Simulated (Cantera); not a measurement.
Adiabatic ignition

An adiabatic, constant-pressure homogeneous reactor starts with CH₄ : O₂ : N₂ = 1 : 2.86 : 10.7 (molar parts), equivalence ratio 0.70, at 1675 K and 21.0 bar.

Computed with Cantera and GRI-Mech 3.0 (53 species, 325 reactions). The pressure lies above the range GRI-Mech 3.0 was tuned for (to about 10 atm).

```json
[
 {"t (s)": "2.00e-6", "T (K)": "1675", "x CH₄": "0.0686", "x O₂": "0.196", "x N₂O": "6.53e-10", "x H₂O₂": "3.76e-7", "x CH₂": "3.60e-10", "x CH₂O": "1.70e-5", "x C₂H₂": "4.42e-11"},
 {"t (s)": "6.32e-6", "T (K)": "1677", "x CH₄": "0.0678", "x O₂": "0.196", "x N₂O": "5.42e-9", "x H₂O₂": "1.18e-6", "x CH₂": "8.63e-9", "x CH₂O": "0.000294", "x C₂H₂": "1.92e-8"},
 {"t (s)": "2.00e-5", "T (K)": "1964", "x CH₄": "0.0287", "x O₂": "0.154", "x N₂O": "2.98e-7", "x H₂O₂": "2.42e-5", "x CH₂": "9.63e-6", "x CH₂O": "0.00315", "x C₂H₂": "0.000289"},
 {"t (s)": "6.32e-5", "T (K)": "2856", "x CH₄": "<1e-12", "x O₂": "0.0577", "x N₂O": "4.22e-6", "x H₂O₂": "1.89e-6", "x CH₂": "<1e-12", "x CH₂O": "2.63e-10", "x C₂H₂": "<1e-12"},
 {"t (s)": "0.000200", "T (K)": "2844", "x CH₄": "<1e-12", "x O₂": "0.0539", "x N₂O": "4.31e-6", "x H₂O₂": "1.80e-6", "x CH₂": "<1e-12", "x CH₂O": "2.57e-10", "x C₂H₂": "<1e-12"},
 {"t (s)": "0.000632", "T (K)": "2835", "x CH₄": "<1e-12", "x O₂": "0.0512", "x N₂O": "4.46e-6", "x H₂O₂": "1.73e-6", "x CH₂": "<1e-12", "x CH₂O": "2.54e-10", "x C₂H₂": "<1e-12"},
 {"t (s)": "0.00200", "T (K)": "2835", "x CH₄": "<1e-12", "x O₂": "0.0510", "x N₂O": "4.47e-6", "x H₂O₂": "1.73e-6", "x CH₂": "<1e-12", "x CH₂O": "2.53e-10", "x C₂H₂": "<1e-12"},
 {"t (s)": "0.00632", "T (K)": "2835", "x CH₄": "<1e-12", "x O₂": "0.0510", "x N₂O": "4.47e-6", "x H₂O₂": "1.73e-6", "x CH₂": "<1e-12", "x CH₂O": "2.53e-10", "x C₂H₂": "<1e-12"},
 {"t (s)": "0.0200", "T (K)": "2835", "x CH₄": "<1e-12", "x O₂": "0.0510", "x N₂O": "4.47e-6", "x H₂O₂": "1.73e-6", "x CH₂": "<1e-12", "x CH₂O": "2.53e-10", "x C₂H₂": "<1e-12"},
 {"t (s)": "0.0632", "T (K)": "2835", "x CH₄": "<1e-12", "x O₂": "0.0510", "x N₂O": "4.47e-6", "x H₂O₂": "1.73e-6", "x CH₂": "<1e-12", "x CH₂O": "2.53e-10", "x C₂H₂": "<1e-12"},
 {"t (s)": "0.200", "T (K)": "2835", "x CH₄": "<1e-12", "x O₂": "0.0510", "x N₂O": "4.47e-6", "x H₂O₂": "1.73e-6", "x CH₂": "<1e-12", "x CH₂O": "2.53e-10", "x C₂H₂": "<1e-12"}
]
```
x: mole fraction; the columns are a selection and need not sum to one.

| Item | Value |
|---|---|
| time of steepest temperature rise | 20.7 µs |
| temperature at 0.200 s | 2835 K |
| equilibrium temperature | 2835 K |
| x(CH₄) at 0.200 s | <1e-12 (gas-phase equilibrium <1e-12) |
| x(O₂) at 0.200 s | 0.0510 (gas-phase equilibrium 0.0510) |
| x(N₂O) at 0.200 s | 4.47e-6 (gas-phase equilibrium 4.47e-6) |
